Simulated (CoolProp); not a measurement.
The fluid at 233.6 K and 1.21 MPa is throttled through a valve to 0.0834 MPa with no heat exchange. The same conditions are run with several fluids, on thermodynamics alone (safety and materials aside).

Model: reference Helmholtz-energy equation of state of each fluid (R13: Platzer 1990; isopentane: Lemmon 2006; n-perfluorobutane: Gao 2022; R404A: Lemmon 2003; tetrahydrofuran: Fiedler 2023), in CoolProp. The equations of Platzer and Polt are older, rougher fits. Blends and air are pseudo-pure fits.

| fluid | temperature change (K) | final phase | final density (kg/m³) |
|---|---|---|---|
| R13 | (withheld) | two-phase, vapour fraction 0.280 | (withheld) |
| isopentane | +0.6 | liquid | (withheld) |
| n-perfluorobutane | (withheld) | liquid | (withheld) |
| R404A | (withheld) | (withheld) | (withheld) |
| tetrahydrofuran | +0.6 | liquid | 951 |

Q: Complete the blanks.

A: 
- R13, temperature change (K): -45.4
- R13, final density (kg/m³): 20.4
- isopentane, final density (kg/m³): 676
- n-perfluorobutane, temperature change (K): +0.3
- n-perfluorobutane, final density (kg/m³): 1720
- R404A, temperature change (K): -10.6
- R404A, final phase: two-phase, vapour fraction 0.068
- R404A, final density (kg/m³): 64.5
